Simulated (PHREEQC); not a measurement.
Part of a PHREEQC output (ion-association model, wateq4f.dat) (species under 1e-09 mol/kgw left out):

```
Initial solution 1.

-----------------------------Solution composition------------------------------

	Elements           Molality       Moles

	F                 9.590e-01   9.590e-01
	N(-3)             2.000e-01   2.000e-01
	Si                9.000e-02   9.000e-02

----------------------------Description of solution----------------------------

                                       pH  =   1.987      Charge balance
                                       pe  =   4.000
                        Activity of water  =   0.990
                 Ionic strength (mol/kgw)  =   3.032e-01
                       Mass of water (kg)  =   1.000e+00
                 Total alkalinity (eq/kg)  =  -7.590e-01
                       Temperature (°C)  =  25.00
                  Electrical balance (eq)  =  -1.547e-11
 Percent error, 100*(Cat-|An|)/(Cat+|An|)  =  -0.00
                               Iterations  =  15
                                  Total H  = 1.122114e+02
                                  Total O  = 5.550622e+01

----------------------------Distribution of species----------------------------

                                               Log       Log       Log    mole V
   Species          Molality    Activity  Molality  Activity     Gamma  cm³/mol

   H+              1.318e-02   1.031e-02    -1.880    -1.987    -0.107      0.00
   H2O             5.551e+01   9.896e-01     1.744    -0.005     0.000     18.07
F             9.590e-01
   HF              1.835e-01   1.967e-01    -0.736    -0.706     0.030     (0)
   H2F2            9.405e-02   1.008e-01    -1.027    -0.996     0.030     (0)
   SiF6-2          9.000e-02   2.314e-02    -1.046    -1.636    -0.590     (0)
   F-              1.891e-02   1.273e-02    -1.723    -1.895    -0.172     (0)
   HF2-            1.427e-02   9.606e-03    -1.845    -2.017    -0.172     (0)
N(-3)         2.000e-01
   NH4+            2.000e-01   1.467e-01    -0.699    -0.834    -0.135     (0)
   NH3             8.109e-09   8.109e-09    -8.091    -8.091     0.000     (0)
Si            9.000e-02
   SiF6-2          9.000e-02   2.314e-02    -1.046    -1.636    -0.590     (0)

------------------------------Saturation indices-------------------------------

  Phase               SI** log IAP   log K(298 K,   1 atm)

  Chalcedony       -8.95    -12.51   -3.55  SiO2
  Cristobalite     -8.92    -12.51   -3.59  SiO2
  H2(g)           -11.97    -15.12   -3.15  H2
  H2O(g)           -1.51     -0.00    1.51  H2O
  NH3(g)           -9.86     -8.09    1.77  NH3
  O2(g)           -59.25    -62.14   -2.89  O2
  Quartz           -8.53    -12.51   -3.98  SiO2
  Silicagel        -9.49    -12.51   -3.02  SiO2
  SiO2(a)          -9.79    -12.51   -2.71  SiO2

**For a gas, SI = log10(fugacity). Fugacity = pressure * phi / 1 atm.
  For ideal gases, phi = 1.
```

Task: What share of the F does its main species hold, and what mean charge does dissolved F carry?

Result: SiF6-2 holds 56 % of the F; over all its species the charge per F is -0.22.

This is a speciation only: nothing precipitates in the calculation. Complexes and solids missing from the database can't appear. wateq4f.dat counts part of the HF as a dimer, H2F2, which phreeqc.dat doesn't know; its constant is uncertain. SiF6-2 is the database's only silicon fluoride. Rows of some solids may be left out of the saturation table. The pe isn't typed and stays at its default of 4, so the indices of metals, sulfur and redox gases mean little.
